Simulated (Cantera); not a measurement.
Cantera run:

```python
import numpy as np
import cantera as ct

gas_names = """
    H2O2 H2
""".split()
cond_names = """
    Zr(a) Zr(b) Zr(L) ZrO2(a) ZrO2(b) ZrO2(L)
""".split()


def load(file, names, dense=False):
    # The tables refer to 1 bar. Condensed volumes are neglected.
    table = {s.name: s for s in ct.Species.list_from_file(file)}
    out = []
    for n in names:
        d = dict(table[n].input_data)
        d["thermo"] = dict(d["thermo"], **{"reference-pressure": 1e5})
        if dense:
            d["equation-of-state"] = {"model": "constant-volume", "density": "1e6 g/cm^3"}
        out.append(ct.Species.from_dict(d))
    return out


species = {s.name: s for s in load("nasa_gas.yaml", gas_names) + load("nasa_condensed.yaml", cond_names)}
# Each term lists the table entries of one substance; the one whose range holds T is used.
reactions = {
    'H2O2(g) + Zr = ZrO2 + H2(g)':
        [(-1, ['H2O2']), (-1, ['Zr(a)', 'Zr(b)', 'Zr(L)']), (1, ['ZrO2(a)', 'ZrO2(b)', 'ZrO2(L)']), (1, ['H2'])],
}


def pick(names, T):
    return next(species[n] for n in names if species[n].thermo.min_temp <= T <= species[n].thermo.max_temp)


results = []
for label, terms in reactions.items():
    print(label)
    print("     T/K   dH/kJ  dS/(J/K)   dG/kJ   log10 K")
    for T in [1873, 1923, 1973, 2023, 2073]:
        used = [(nu, pick(names, T)) for nu, names in terms]
        dH = sum(nu * s.thermo.h(T) for nu, s in used) / 1e6
        dS = sum(nu * s.thermo.s(T) for nu, s in used) / 1e3
        dG = dH - T * dS / 1e3
        logK = -dG * 1e6 / (ct.gas_constant * T * np.log(10))
        results.append((label, T, dH, dS, dG, logK, [s.name for _, s in used]))
        print(f"{T:8g} {dH:8.1f} {dS:8.1f} {dG:8.1f} {logK:8.2f}")
```

Output:

```
H2O2(g) + Zr = ZrO2 + H2(g)
     T/K   dH/kJ  dS/(J/K)   dG/kJ   log10 K
    1873   -938.5    -63.4   -819.8    22.86
    1923   -938.4    -63.3   -816.6    22.18
    1973   -938.4    -63.3   -813.5    21.54
    2023   -938.4    -63.3   -810.3    20.92
    2073   -938.4    -63.3   -807.1    20.34
```

Source: NASA polynomial tables (part measured, part estimated), evaluated in Cantera. Condensed species are held in their standard states even where they would react or evaporate.
